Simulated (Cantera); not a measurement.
What does this Cantera script print?

```python
import numpy as np
import cantera as ct

gas_names = """
    H H2 N NH NH2 NH3 N2 N2H2 N2H4 Ti
""".split()
cond_names = """
    Ti(a) Ti(b) Ti(L) TiN(s) TiN(L)
""".split()


# ... load() reads the species with a 1 bar reference pressure and builds the phases ...
atoms = {
    'Ti': {'Ti': 1},
    'N2': {'N': 2},
    'H2': {'H': 2},
}
top_T = {}  # K; cautious upper limits of use, not melting points


# ... equilibrate(T, P, feed) seeds the gas with the atoms and calls Mixture.equilibrate('TP', solver="vcs", rtol=1e-11, max_steps=5000) ...
results = []
feed = {'Ti': 1, 'N2': 0.26, 'H2': 5.1}  # mol
P = 35000  # Pa
for T in [1398, 1448, 1498, 1548, 1598, 1648, 1698, 1748, 1798, 1848, 1898, 1948, 1998, 2048]:
    mix = equilibrate(T, P, feed)
    results.append((T, P, feed, dict(zip(mix.species_names, mix.species_moles))))

top = {s: max(r[3][s] / sum(r[3][g] for g in gas_names) for r in results) for s in gas_names}
cols = sorted((s for s in top if top[s] > 1e-05), key=lambda s: -top[s])[:8]
seen = [c for c in cond_names if any(r[3].get(c, 0) > 1e-12 for r in results)]
print("log10 of partial pressures in bar; condensed amounts in mol")
print(f"{'T/K':>10s}" + "".join(f"{s[:9]:>10s}" for s in cols + seen))
for T, P, feed, n in results:
    ng = sum(n[g] for g in gas_names)
    print(f"{T:10.4g}" + "".join(f"{np.log10(max(n[s] / ng * P / 1e5, 1e-99)):10.3f}" for s in cols)
          + "".join(f"{n.get(c, 0):10.4g}" for c in seen))
```

It prints:

```
log10 of partial pressures in bar; condensed amounts in mol
       T/K        H2         H        Ti     Ti(b)     Ti(L)    TiN(s)
      1398    -0.456    -5.553   -10.137      0.48         0      0.52
      1448    -0.456    -5.263    -9.543      0.48         0      0.52
      1498    -0.456    -4.993    -8.989      0.48         0      0.52
      1548    -0.456    -4.740    -8.472      0.48         0      0.52
      1598    -0.456    -4.502    -7.988      0.48         0      0.52
      1648    -0.456    -4.278    -7.533      0.48         0      0.52
      1698    -0.456    -4.068    -7.106      0.48         0      0.52
      1748    -0.456    -3.869    -6.704      0.48         0      0.52
      1798    -0.456    -3.681    -6.325      0.48         0      0.52
      1848    -0.456    -3.504    -5.967      0.48         0      0.52
      1898    -0.457    -3.335    -5.628      0.48         0      0.52
      1948    -0.457    -3.175    -5.308         0    0.4799      0.52
      1998    -0.457    -3.023    -5.014         0    0.4799      0.52
      2048    -0.458    -2.879    -4.735         0    0.4797      0.52
```

Method: chemical equilibrium by Gibbs-energy minimisation in Cantera with the NASA 1993 tables (ideal gas, pure condensed phases). Mutual solubility and eutectic melting of coexisting phases are not modelled. TiN: taken at fixed stoichiometry. Condensed phases not in the tables: Ti2N, N, O or C dissolved in the metal.
